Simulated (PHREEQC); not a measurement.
Predominance of Cu at 25 °C: total Cu 0.0003 mol/kgw, in an inert sodium salt; pH is set by adding NaOH or an inert acid, and the ionic strength runs from 0.0021 to 0.14 mol/kgw over the map. No CO2 enters from the air. The second axis is pe, inside the stability field of water, with full redox equilibrium. Solids allowed: Tenorite, CuMetal, Cuprite. Others were left out.  Each point names the form that holds most of the Cu.

Equilibrium calculation in PHREEQC: ion-association model, wateq4f.dat.

### Question
At pe = 11, how does the predominant form change with pH (grid from 1 to 9, step 1)?

### Answer
Cu+2 at pH 1 to 5; Tenorite (solid) at pH 6 to 9.

### Question
At pe = -3, how does the predominant form change with pH (grid from 4 to 13, step 1)?

### Answer
CuMetal (solid) at pH 4 to 10; Cuprite (solid) at pH 11 to 13.

Phases and species missing from the database can't appear, and slow reactions may keep a real system off this map.
